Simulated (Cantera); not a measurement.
Source: NASA polynomial tables (part measured, part estimated), evaluated in Cantera. Values are per mole of reaction as written; species without (g) are pure solids or liquids, kept so even where they would boil at 1 bar.

9 NaOH + 3 CO(g) → 4 O₃(g) + 3 CH₃(g) + 9 Na, with ΔH° = 5171.9 kJ and ΔS° = 824.4 J/K at 300 K.

Question: How far is the shortcut ΔG° ≈ ΔH°(300 K) − T·ΔS°(300 K) from the full temperature-dependent value at 598, 698, 798, 898, 998, 1098, 1198, 1298, 1398, 1498 K?

Answer: 
```
T (K)  shortcut (kJ)  full (kJ)  difference (kJ)  difference in log10 K  condensed phases
-----  -------------  ---------  ---------------  ---------------------  ----------------
598           4678.9     4677.1              1.9                  -0.16    NaOH(l), Na(l)
698           4596.5     4620.1            -23.6                   1.77    NaOH(l), Na(l)
798           4514.0     4566.6            -52.6                   3.44    NaOH(l), Na(l)
898           4431.6     4515.9            -84.3                   4.90    NaOH(l), Na(l)
998           4349.2     4467.5           -118.4                   6.20    NaOH(l), Na(l)
1098          4266.7     4421.1           -154.4                   7.35    NaOH(l), Na(l)
1198          4184.3     4376.4           -192.1                   8.38    NaOH(l), Na(l)
1298          4101.8     4333.1           -231.3                   9.31    NaOH(l), Na(l)
1398          4019.4     4290.9           -271.6                  10.15    NaOH(l), Na(l)
1498          3936.9     4249.8           -312.8                  10.91    NaOH(l), Na(l)
```
The shortcut ignores heat capacities and the phase changes listed.
